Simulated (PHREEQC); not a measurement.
## Alkaline etch or developer (model solution)

Dissolve 0.36 mol NaOH, 0.0061 mol Na2SiO3 and 0.077 mol Na2CO3 per kg of water at 25 °C. Closed to the air; pH follows from the charge balance.

All values are PHREEQC results (ion-association model, phreeqc.dat), not measurements.

Problem. Give the saturation index SI = log(IAP/K) of Quartz (SiO2), Chalcedony (SiO2), SiO2(a) (SiO2), before anything precipitates. Which could form?

Solution. Quartz -2.67; Chalcedony -3.10; SiO2(a) -3.94. All of them are undersaturated. (pH 13.36.)
